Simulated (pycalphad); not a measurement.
Computed with pycalphad from the COST 507 light-alloy database (1999), at 1 atm. The data set is of 1999 and partly superseded. Amounts are mole fractions of atoms.

**Question.** Give the equilibrium state of Si-66.6Zr (at.%) at 2127 °C.

**Answer.** 
```
T = 2400.00 K, P = 101325 Pa, N = 1 mol of atoms
G = -219196 J/mol, H = 14248 J/mol, S = 97.27 J/(mol K)  (SER reference)
chemical potentials (J/mol): Si -238493, Zr -209519
phase             fraction      x(Si)      x(Zr)
SI3ZR5              0.5769     0.3750     0.6250
LIQUID              0.4231     0.2781     0.7219
```

**Question.** Give the equilibrium state of Si-66.6Zr (at.%) at 1127 °C.

**Answer.** SIZR2, fraction 0.990, with 66.7 Zr at.%; SI2ZR3, fraction 0.010, with 60.0 Zr at.%.

Database names, with the compositions (at.%) that they take in these runs: SI3ZR5: Zr 62 Si 38; SIZR2: Zr 67 Si 33; SI2ZR3: Zr 60 Si 40.
